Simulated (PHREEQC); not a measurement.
PHREEQC input (ion-association model, phreeqc.dat):

```
SOLUTION 1
  temp 25
  units mmol/kgw
  pH 7 charge
  N(-3) 35
  Si 0.23
  C(4) 0.0072
END
```

Output (species under 1e-10 mol/kgw left out):

```
Initial solution 1.

-----------------------------Solution composition------------------------------

	Elements           Molality       Moles

	C(4)              7.200e-06   7.200e-06
	N(-3)             3.500e-02   3.500e-02
	Si                2.300e-04   2.300e-04

----------------------------Description of solution----------------------------

                                       pH  =  10.826      Charge balance
                                       pe  =   4.000
    Specific Conductance (µS/cm,  25°C)  = 203
                        Density (g/cm³)  =   0.99682
                               Volume (L)  =   1.00382
                        Activity of water  =   0.999
                 Ionic strength (mol/kgw)  =   9.314e-04
                       Mass of water (kg)  =   1.000e+00
                 Total alkalinity (eq/kg)  =   3.500e-02
                       Total CO2 (mol/kg)  =   7.200e-06
                       Temperature (°C)  =  25.00
                  Electrical balance (eq)  =   9.735e-14
 Percent error, 100*(Cat-|An|)/(Cat+|An|)  =   0.00
                               Iterations  =   8
                                  Total H  = 1.111198e+02
                                  Total O  = 5.550786e+01

----------------------------Distribution of species----------------------------

                                               Log       Log       Log    mole V
   Species          Molality    Activity  Molality  Activity     Gamma  cm³/mol

   OH-             7.013e-04   6.775e-04    -3.154    -3.169    -0.015     -4.11
   H2O             5.551e+01   9.994e-01     1.744    -0.000     0.000     18.07
C(4)          7.200e-06
   CO3-2           5.592e-06   4.881e-06    -5.252    -5.311    -0.059     -5.28
   HCO3-           1.608e-06   1.554e-06    -5.794    -5.809    -0.015     24.68
N(-3)         3.500e-02
   NH3             3.408e-02   3.408e-02    -1.468    -1.467     0.000     24.42
   NH4+            9.248e-04   8.930e-04    -3.034    -3.049    -0.015     17.96
Si            2.300e-04
   H3SiO4-         2.085e-04   2.015e-04    -3.681    -3.696    -0.015     27.97
   H4SiO4          2.040e-05   2.040e-05    -4.690    -4.690     0.000     52.08
   H2SiO4-2        1.052e-06   9.179e-07    -5.978    -6.037    -0.059     (0)

------------------------------Saturation indices-------------------------------

  Phase               SI** log IAP   log K(298 K,   1 atm)

  Chalcedony       -1.14     -4.69   -3.55  SiO2
  CO2(g)           -8.81    -10.28   -1.47  CO2
  H2(g)           -29.70    -32.80   -3.10  H2
  H2O(g)           -1.50     -0.00    1.50  H2O
  NH3(g)           -3.26     -1.47    1.80  NH3
  O2(g)           -23.88    -26.78   -2.89  O2
  Quartz           -0.71     -4.69   -3.98  SiO2
  SiO2(a)          -1.98     -4.69   -2.71  SiO2

**For a gas, SI = log10(fugacity). Fugacity = pressure * phi / 1 atm.
  For ideal gases, phi = 1.
```

This is a speciation only: nothing precipitates in the calculation. Rows of some solids may be left out of the saturation table. The pe isn't typed and stays at its default of 4, so the indices of metals, sulfur and redox gases mean little. The printed conductance leaves out ions that have no diffusion coefficient in the database.
